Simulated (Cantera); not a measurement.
A closed system holds: 1 mol CH3Cl, 0.61 mol CH4, 0.68 mol H2, equilibrated at 3150 °C and 0.0158 Torr.

Cantera equilibrium calculation (NASA polynomials, part measured and part estimated; ideal gas, pure solids and liquids). Candidate condensed phases: C, C6H6, C7H8, C8H18; 91 gas species. Rates play no part.

Base state: H 0.723, C 0.170, Cl 0.106, C2 0.000363, H2 4.49e-5 (mole fractions); condensed: gas only.

**Question.** What changes in the equilibrium state with this change: temperature from 3150 °C to 2825 °C?

**Answer.** 
| species | before | after |
|---|---|---|
| H | 0.723 | 0.726 |
| C | 0.170 | 0.163 |
| Cl | 0.106 | 0.107 |
| C2 | 0.000363 | 0.00317 |
| C3 | 6.85e-6 | 0.000838 |
| H2 | 4.49e-5 | 0.000247 |
| HCl | 9.92e-6 | 5.38e-5 |

**Question.** What changes in the equilibrium state with this change: CH3Cl replaced by CHF3?

**Answer.** 
```tsv
species	before	after
H	0.723	0.510
F	0	0.318
C	0.170	0.170
Cl	0.106	0
HF	0	0.00115
CF	0	0.000164
H2	4.49e-5	2.23e-5
C2	0.000363	0.000363
```
